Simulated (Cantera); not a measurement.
Cantera run:

```python
import numpy as np
import cantera as ct

gas_names = """
    Br Br2 Si SiBr SiBr2 SiBr3 SiBr4 Si2 Si3
""".split()
cond_names = """
    Br2(cr) Br2(L) Si(cr) Si(L)
""".split()


# ... load() reads the species with a 1 bar reference pressure and builds the phases ...
atoms = {
    'Si': {'Si': 1},
    'Br2': {'Br': 2},
}
top_T = {}  # K; cautious upper limits of use, not melting points


# ... equilibrate(T, P, feed) seeds the gas with the atoms and calls Mixture.equilibrate('TP', solver="vcs", rtol=1e-11, max_steps=5000) ...
results = []
feed = {'Si': 1, 'Br2': 0.89}  # mol
T = 923  # K
for P in [1, 10, 100, 1000, 10000, 100000]:
    mix = equilibrate(T, P, feed)
    results.append((T, P, feed, dict(zip(mix.species_names, mix.species_moles))))
    x = sorted(zip(gas.X, gas.species_names), reverse=True)
    print(f"T = {T:g} K  P = {P:g} Pa  gas = {mix.phase_moles(0):.4g} mol")
    print("   x: " + "  ".join(f"{s} {v:.3e}" for v, s in x if v > 0.0001))
    print("   condensed (mol): " + ("  ".join(f"{mix.phase(i).name} {mix.phase_moles(i):.4g}"
          for i in range(1, mix.n_phases) if mix.phase_moles(i) > 1e-12) or "none"))
```

It prints:

```
T = 923 K  P = 1 Pa  gas = 0.474 mol
   x: SiBr4 8.704e-01  SiBr2 1.149e-01  SiBr3 1.462e-02
   condensed (mol): Si(cr) 0.526
T = 923 K  P = 10 Pa  gas = 0.4547 mol
   x: SiBr4 9.531e-01  SiBr2 3.803e-02  SiBr3 8.803e-03
   condensed (mol): Si(cr) 0.5454
T = 923 K  P = 100 Pa  gas = 0.4483 mol
   x: SiBr4 9.827e-01  SiBr2 1.221e-02  SiBr3 5.065e-03
   condensed (mol): Si(cr) 0.5517
T = 923 K  P = 1000 Pa  gas = 0.4462 mol
   x: SiBr4 9.932e-01  SiBr2 3.882e-03  SiBr3 2.871e-03
   condensed (mol): Si(cr) 0.5538
T = 923 K  P = 10000 Pa  gas = 0.4455 mol
   x: SiBr4 9.972e-01  SiBr3 1.619e-03  SiBr2 1.230e-03
   condensed (mol): Si(cr) 0.5545
T = 923 K  P = 100000 Pa  gas = 0.4452 mol
   x: SiBr4 9.987e-01  SiBr3 9.117e-04  SiBr2 3.893e-04
   condensed (mol): Si(cr) 0.5548
```

Method: chemical equilibrium by Gibbs-energy minimisation in Cantera with the NASA 1993 tables (ideal gas, pure condensed phases). The tables' values for SiBr3 are old estimates; treat these amounts as uncertain.
